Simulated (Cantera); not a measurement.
Gas-phase reforming

An isothermal, constant-pressure homogeneous reactor starts with 23.1 % CH₄, 71.6 % CO₂, 5.08 % H₂, 0.173 % N₂, at 1398 K and 0.590 bar.

Cantera simulation using GRI-Mech 3.0 (53 species, 325 reactions); the numbers are that mechanism's predictions, not measurements.

```
t (s)     x CH₄  x CO₂    x H₂      x CO   x CH₂CO
--------  -----  -----  ------  --------  --------
1.00e-6   0.231  0.716  0.0508  1.22e-10    <1e-12
7.17e-6   0.231  0.716  0.0508   1.61e-9    <1e-12
5.14e-5   0.231  0.716  0.0508   2.25e-8    <1e-12
0.000369  0.231  0.716  0.0508   6.86e-7    <1e-12
0.00265   0.231  0.716  0.0508   2.26e-5  3.20e-12
0.0190    0.231  0.716  0.0507  0.000303  5.35e-10
0.136     0.228  0.712  0.0503   0.00329   3.91e-8
0.976     0.208  0.679  0.0514    0.0256   1.01e-6
7.00      0.112  0.502  0.0500     0.148   1.72e-5
```
x: mole fraction; the columns are a selection and need not sum to one.

Equilibrium at this temperature and pressure: CH₄ 1.25e-7, CO₂ 0.176, H₂ 0.195, CO 0.472, CH₂CO 2.37e-12 (gas phase only).
